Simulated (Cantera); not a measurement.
A closed system holds: 1 mol SiHCl₃, a varied amount of CH₄, 350 mol H₂, equilibrated at 0.0200 bar.

Method: chemical equilibrium by Gibbs-energy minimisation in Cantera with the NASA 1993 tables (ideal gas, pure condensed phases). Candidate condensed phases: C, C₆H₆, C₇H₈, C₈H₁₈, Si, SiC; 109 gas species. Mutual solubility and eutectic melting of coexisting phases are not modelled. The tables' values for SiCl₃ are old estimates. Equilibrium is a limit: real reactors are often held back by kinetics, nucleation or transport.

Stable condensed phases, one row left out:

```
T in K \ n(CH₄) in mol
         0.23 0.29 0.36 0.45 0.56 0.69 0.86  1.1  1.3  1.7  2.1
   1775     A    A    A    A    A    A    A    B    C    C    C
   1675     A    A    A    A    A    A    A    C    C    C    C
   1575     A    A    A    A    A    A    A    C    C    C    C
   1475     A    A    A    A    A    A    A    C    C    C    C
   1375     A    A    A    A    A    A    A    C    C    C    C
   1275     A    A    A    A    A    A    A    C    C    C    C
   1075     A    A    A    A    A    A    A    B    B    C    C
    975     A    A    A    A    A    A    B    B    B    B    C
```

A: Si + SiC; B: SiC; C: C + SiC.

Q: Give the row for 1175 K.

A: 0.23: Si + SiC; 0.29: Si + SiC; 0.36: Si + SiC; 0.45: Si + SiC; 0.56: Si + SiC; 0.69: Si + SiC; 0.86: Si + SiC; 1.1: SiC; 1.3: C + SiC; 1.7: C + SiC; 2.1: C + SiC.
